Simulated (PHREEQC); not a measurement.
3 g of hydrous ferric oxide (600 m²/g; 0.2 weak and 0.005 strong sites per Fe, Dzombak-Morel constants, diffuse double layer) in 1 kg of water with 0.005 mol/kgw of an inert sodium salt and 0.00084 mol CdCl2 and 1.1e-05 mol MgCl2, at 25 °C; the pH is set by adding NaOH or the inert anion's acid. Oxygen alone is held at its pressure in air (log pO2 = -0.68). No CO2 enters from the air. No solid was allowed to form.

Base run: PHREEQC, ion-association model, wateq4f.dat. Each further column changes one thing. The table gives Cd sorbed (%).

| pH | base | no electrostatic term (-no_edl) | background salt from 0.005 to 0.0005 mol/kgw | oxide from 3 to 15 g/kgw |
|---|---|---|---|---|
| 4 | 0.1 | 0.2 | 0.1 | 0.5 |
| 5.5 | 12.9 | 19.2 | 12.4 | 50.0 |
| 6.5 | 40.3 | 74.1 | 40.3 | 95.0 |
| 8 | 99.5 | 99.8 | 99.5 | 100.0 |
| 9.5 | 100.0 | 100.0 | 100.0 | 100.0 |
| 10.5 | 100.0 | 99.9 | 100.0 | 100.0 |
| 12 | 100.0 | 64.9 | 100.0 | 100.0 |

 In at least one series the solution becomes supersaturated in solids that the run did not let form, among them Cd(OH)2.
